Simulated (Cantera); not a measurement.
What does this Cantera script print?

```python
import numpy as np
import cantera as ct

gas_names = """
    O2 N ZrO2 O3 N2
""".split()
cond_names = """
    ZrN(s) ZrN(L) ZrO2(a) ZrO2(b) ZrO2(L)
""".split()


def load(file, names, dense=False):
    # The tables refer to 1 bar. Condensed volumes are neglected.
    table = {s.name: s for s in ct.Species.list_from_file(file)}
    out = []
    for n in names:
        d = dict(table[n].input_data)
        d["thermo"] = dict(d["thermo"], **{"reference-pressure": 1e5})
        if dense:
            d["equation-of-state"] = {"model": "constant-volume", "density": "1e6 g/cm^3"}
        out.append(ct.Species.from_dict(d))
    return out


species = {s.name: s for s in load("nasa_gas.yaml", gas_names) + load("nasa_condensed.yaml", cond_names)}
# Each term lists the table entries of one substance; the one whose range holds T is used.
reactions = {
    'O2(g) + ZrN = N(g) + ZrO2(g)':
        [(-1, ['O2']), (-1, ['ZrN(s)', 'ZrN(L)']), (1, ['N']), (1, ['ZrO2'])],
    '4 O3(g) + 6 ZrN = 3 N2(g) + 6 ZrO2':
        [(-4, ['O3']), (-6, ['ZrN(s)', 'ZrN(L)']), (3, ['N2']), (6, ['ZrO2(a)', 'ZrO2(b)', 'ZrO2(L)'])],
}


def pick(names, T):
    return next(species[n] for n in names if species[n].thermo.min_temp <= T <= species[n].thermo.max_temp)


results = []
for label, terms in reactions.items():
    print(label)
    print("     T/K   dH/kJ  dS/(J/K)   dG/kJ   log10 K")
    for T in [698, 898, 1098, 1298, 1498, 1698, 1898, 2098, 2298, 2498, 2698]:
        used = [(nu, pick(names, T)) for nu, names in terms]
        dH = sum(nu * s.thermo.h(T) for nu, s in used) / 1e6
        dS = sum(nu * s.thermo.s(T) for nu, s in used) / 1e3
        dG = dH - T * dS / 1e3
        logK = -dG * 1e6 / (ct.gas_constant * T * np.log(10))
        results.append((label, T, dH, dS, dG, logK, [s.name for _, s in used]))
        print(f"{T:8g} {dH:8.1f} {dS:8.1f} {dG:8.1f} {logK:8.2f}")
```

Output:

```
O2(g) + ZrN = N(g) + ZrO2(g)
     T/K   dH/kJ  dS/(J/K)   dG/kJ   log10 K
     698    549.5    178.6    424.9   -31.80
     898    547.8    176.4    389.4   -22.65
    1098    545.7    174.3    354.3   -16.86
    1298    543.2    172.2    319.7   -12.86
    1498    540.4    170.2    285.4    -9.95
    1698    537.2    168.2    251.6    -7.74
    1898    533.6    166.2    218.2    -6.00
    2098    529.7    164.2    185.1    -4.61
    2298    525.4    162.3    152.5    -3.47
    2498    520.7    160.3    120.2    -2.51
    2698    515.7    158.4     88.3    -1.71
4 O3(g) + 6 ZrN = 3 N2(g) + 6 ZrO2
     T/K   dH/kJ  dS/(J/K)   dG/kJ   log10 K
     698  -4951.7   -292.7  -4747.3   355.26
     898  -4948.9   -289.3  -4689.1   272.75
    1098  -4946.1   -286.4  -4631.6   220.33
    1298  -4942.6   -283.5  -4574.6   184.09
    1498  -4904.6   -257.7  -4518.6   157.56
    1698  -4911.4   -261.9  -4466.7   137.40
    1898  -4922.6   -268.1  -4413.7   121.47
    2098  -4939.0   -276.3  -4359.3   108.53
    2298  -4960.6   -286.1  -4303.1    97.81
    2498  -4987.5   -297.3  -4244.8    88.76
    2698  -5019.5   -309.6  -4184.1    81.00
```

Standard-state values (1 bar) from the NASA 1993 polynomials, evaluated with Cantera. ZrN: taken at fixed stoichiometry. Condensed species are held in their standard states even where they would react or evaporate.
